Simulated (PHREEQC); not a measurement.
Predominance of As at 10 °C: total As 0.001 mol/kgw, Cl 0.00016, in an inert sodium salt; pH is set by adding NaOH or an inert acid, and the ionic strength runs from 0.0045 to 0.13 mol/kgw over the map. No CO2 enters from the air. The second axis is pe, inside the stability field of water, with full redox equilibrium. Solids allowed: Arsenolite, As_native. Others were left out.  Each point names the form that holds most of the As.

The numbers come from PHREEQC with the ion-association model, wateq4f.dat.

Problem. Which form predominates at each of these points? (1) pH 13, pe 3.5 (Eh 0.20 V); (2) pH 13, pe 2 (Eh 0.11 V); (3) pH 4, pe 3.5 (Eh 0.20 V); (4) pH 1, pe 12.5 (Eh 0.70 V); (5) pH 7, pe -5.5 (Eh -0.31 V).

Solution. (1) AsO4-3; (2) AsO4-3; (3) H3AsO3 (aq); (4) H3AsO4 (aq); (5) As_native (solid).

Phases and species missing from the database can't appear, and slow reactions may keep a real system off this map. Constants without temperature data keep their 25 °C values here. Bromine and chlorine redox is not in the database.
